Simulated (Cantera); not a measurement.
A closed system holds: 1 mol Si, 0.11 mol O2, a varied amount of H2, at 0.0133 bar.

Cantera equilibrium calculation (NASA polynomials, part measured and part estimated; ideal gas, pure solids and liquids). Candidate condensed phases: H2O, Si, SiO2; 18 gas species. Mutual solubility and eutectic melting of coexisting phases are not modelled. The tables hold silica as quartz up to 1696 K and as liquid above; real silica turns to tridymite and cristobalite and melts near 1996 K. Equilibrium is a limit: real reactors are often held back by kinetics, nucleation or transport.

**Question.** What condenses at these points (T in K, n(H2) in mol): (1550, 200); (1400, 60); (1350, 94); (1450, 330); (1800, 200)?

**Answer.** 
| T (K) | n(H2) in mol | condensed phases | Si condensed (%) |
|---|---|---|---|
| 1550 | 200 | Si | 77.9 |
| 1400 | 60 | Si | 78.0 |
| 1350 | 94 | Si + SiO2 | 82.6 |
| 1450 | 330 | Si | 78.0 |
| 1800 | 200 | Si | 71.9 |
